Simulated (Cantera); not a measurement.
Input (Python, Cantera) and output of one run.

```python
import numpy as np
import cantera as ct

gas_names = """
    O2 S2
""".split()
cond_names = """
    Fe(a) FeO(s) FeS(c) FeSO4(s) FeS2(s) Fe2O3(s) Fe2S3O12(s) Fe3O4(s)
""".split()


def load(file, names, dense=False):
    # The tables refer to 1 bar. Condensed volumes are neglected.
    table = {s.name: s for s in ct.Species.list_from_file(file)}
    out = []
    for n in names:
        d = dict(table[n].input_data)
        d["thermo"] = dict(d["thermo"], **{"reference-pressure": 1e5})
        if dense:
            d["equation-of-state"] = {"model": "constant-volume", "density": "1e6 g/cm^3"}
        out.append(ct.Species.from_dict(d))
    return out


species = {s.name: s for s in load("nasa_gas.yaml", gas_names) + load("nasa_condensed.yaml", cond_names)}
T = 950
g = {n: (s.thermo.h(T) - T * s.thermo.s(T)) / (ct.gas_constant * T * np.log(10)) for n, s in species.items()}
valid = cond_names  # the entries whose range holds T


def stable(la, lb):
    # potentials (over RT ln 10) of the two non-metals from log10 p(O2) and log10 p(S2) in bar
    mu = {}
    mu["O"] = (g["O2"] + la) / 2
    mu["S"] = (g["S2"] + lb) / 2
    cost = {}
    for n in valid:
        c = species[n].composition
        cost[n] = (g[n] - sum(c.get(e, 0) * m for e, m in mu.items())) / c["Fe"]
    return min(cost, key=cost.get)


results = []
for lb in [1, -0.7, -2.3, -4, -5.7, -7.3, -9, -10.7, -12.3, -14, -15.7, -17.3, -19]:
    row = [stable(la, lb) for la in [-16, -15, -14, -13, -12, -11, -10, -9, -8, -7, -6, -5, -4, -3, -2, -1, 0]]
    results.append(row)
    print(f"{lb:6.1f}  " + " ".join(f"{valid.index(n):x}" for n in row))
print("key: " + ", ".join(f"{i:x} {n}" for i, n in enumerate(valid)))
```

Output:

```
   1.0  4 4 4 4 3 3 3 6 6 6 6 6 6 6 6 6 6
  -0.7  4 4 7 7 3 3 3 6 6 6 6 6 6 6 6 6 6
  -2.3  2 7 7 7 3 3 3 6 6 6 6 6 6 6 6 6 6
  -4.0  7 7 7 7 7 3 3 3 6 6 6 6 6 6 6 6 6
  -5.7  7 7 7 7 7 3 3 3 6 6 6 6 6 6 6 6 6
  -7.3  7 7 7 7 7 5 3 3 3 6 6 6 6 6 6 6 6
  -9.0  7 7 7 7 7 5 5 3 3 6 6 6 6 6 6 6 6
 -10.7  7 7 7 7 7 5 5 3 3 6 6 6 6 6 6 6 6
 -12.3  7 7 7 7 7 5 5 5 3 3 6 6 6 6 6 6 6
 -14.0  7 7 7 7 7 5 5 5 5 3 6 6 6 6 6 6 6
 -15.7  7 7 7 7 7 5 5 5 5 3 3 6 6 6 6 6 6
 -17.3  7 7 7 7 7 5 5 5 5 5 3 6 6 6 6 6 6
 -19.0  7 7 7 7 7 5 5 5 5 5 5 3 6 6 6 6 6
key: 0 Fe(a), 1 FeO(s), 2 FeS(c), 3 FeSO4(s), 4 FeS2(s), 5 Fe2O3(s), 6 Fe2S3O12(s), 7 Fe3O4(s)
```

Cantera with NASA thermochemical tables; ideal gases at 1 bar, condensed phases pure. FeO, FeS: taken at fixed stoichiometry. Part of the grid cannot be reached: there another gas would pass 10 bar, or a non-metal would condense.
